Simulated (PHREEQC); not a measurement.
**Hard or scaling water: an equilibrium model**

Solution (20 °C): 0.015 mol SrCl2, 0.0077 mol Na2SO4 and 0.0026 mol KCl per kg of water. Closed to the air; pH follows from the charge balance.

All values are PHREEQC results (Pitzer model, pitzer.dat), not measurements.

Each row changes one thing in this solution. This is a speciation only: nothing precipitates in the calculation.

| case | HSO4- (mol/kgw) | SI of Celestite (SrSO4) | SI of Mirabilite (Na2SO4:10H2O) |
|---|---|---|---|
| as made | 1.92e-8 | +1.75 | -4.99 |
| temperature from 20 to 65 °C | 2.32e-7 | +1.91 | -6.51 |
| Na2SO4 from 0.0077 to 0.077 mol/kgw | 1.03e-7 | +2.19 | -2.31 |
| KCl from 0.0026 to 0.026 mol/kgw | 1.82e-8 | +1.68 | -5.06 |
| KCl from 0.0026 to 0.0039 mol/kgw | 1.91e-8 | +1.74 | -4.99 |

Complexes and solids missing from the database can't appear. Some of these states are supersaturated (in Celestite, for instance). Constants without temperature data keep their 25 °C values here.
